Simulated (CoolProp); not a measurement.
The fluid at 247.83 K and 2.66 MPa flows at 0.15 m/s in a round tube of 100 mm bore and 45 µm roughness, fully developed (64/Re and Nu = 3.66 if laminar; Colebrook and Gnielinski if turbulent). The same conditions are run with several fluids, on thermodynamics alone (safety and materials aside).

Computed with CoolProp (reference Helmholtz-energy equation of state of each fluid (CHF3 (R23): Penoncello 2003; R134a: Tillner-Roth 1994; R141b: Lemmon 2006; m-xylene: Zhou 2012; C2F6 (R116): Lemmon 2006)).

```json
[
 {"fluid": "CHF3 (R23)", "Reynolds number": "129000", "Darcy friction factor": "0.0195", "pressure drop (Pa/m)": "2.64", "heat-transfer coefficient (W/(m² K))": "450", "mass flow (kg/h)": "5120"},
 {"fluid": "R134a", "Reynolds number": "53700", "Darcy friction factor": "0.0221", "pressure drop (Pa/m)": "3.44", "heat-transfer coefficient (W/(m² K))": "325", "mass flow (kg/h)": "5860"},
 {"fluid": "R141b", "Reynolds number": "24700", "Darcy friction factor": "0.0257", "pressure drop (Pa/m)": "3.84", "heat-transfer coefficient (W/(m² K))": "208", "mass flow (kg/h)": "5650"},
 {"fluid": "m-xylene", "Reynolds number": "11000", "Darcy friction factor": "0.0309", "pressure drop (Pa/m)": "3.14", "heat-transfer coefficient (W/(m² K))": "158", "mass flow (kg/h)": "3830"},
 {"fluid": "C2F6 (R116)", "Reynolds number": "110000", "Darcy friction factor": "0.0199", "pressure drop (Pa/m)": "3.03", "heat-transfer coefficient (W/(m² K))": "299", "mass flow (kg/h)": "5750"}
]
```

Transport values come from each fluid's own correlations; those of R134a, R141b, C2F6 (R116) are estimates that may be off by 10 % or more.
